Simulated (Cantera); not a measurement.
Cantera with NASA thermochemical tables; ideal gases at 1 bar, condensed phases pure. Values are per mole of reaction as written; species without (g) are pure solids or liquids, kept so even where they would boil at 1 bar.

Problem. Between 648 and 748 K, where is each reaction favourable under standard conditions?
- 2 Li3N + 3 H2(g) → 6 Li + 2 NH3(g)

Solution. 
- 2 Li3N + 3 H2(g) → 6 Li + 2 NH3(g): ΔG° is 205 kJ at 648 K and 198 kJ at 748 K; it stays positive (K < 1). ΔH° is 243 kJ and ΔS° 59 J/K at 748 K.
